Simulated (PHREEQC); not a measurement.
Predominance of Si at 40 °C: total Si 0.0002 mol/kgw, in an inert sodium salt; pH is set by adding NaOH or an inert acid, and the ionic strength runs from 0.011 to 0.77 mol/kgw over the map. No CO2 enters from the air. The second axis is log10 of total F in mol/kgw; Si is present as Si, under 0.21 atm of O2. Solids allowed: Quartz. Others were left out.  Each point names the form that holds most of the Si.

Model: ion-association model, wateq4f.dat, run in PHREEQC.

At log total F = -1.42, how does the predominant form change with pH (grid from 1 to 13, step 0.75)?

SiF6-2 at pH 1 to 4.75; H4SiO4 (aq) at pH 5.5 to 9.25; H3SiO4- at pH 10 to 12.25; H2SiO4-2 at pH 13.

At log total F = -1.83, how does the predominant form change with pH (grid from 1 to 13, step 0.75)?

SiF6-2 at pH 1 to 4; H4SiO4 (aq) at pH 4.75 to 9.25; H3SiO4- at pH 10 to 12.25; H2SiO4-2 at pH 13.

Phases and species missing from the database can't appear, and slow reactions may keep a real system off this map. Away from 25 °C the constants follow the database's enthalpies or fits; those with neither stay at their 25 °C values. SiF6-2 is the database's only silicon fluoride.
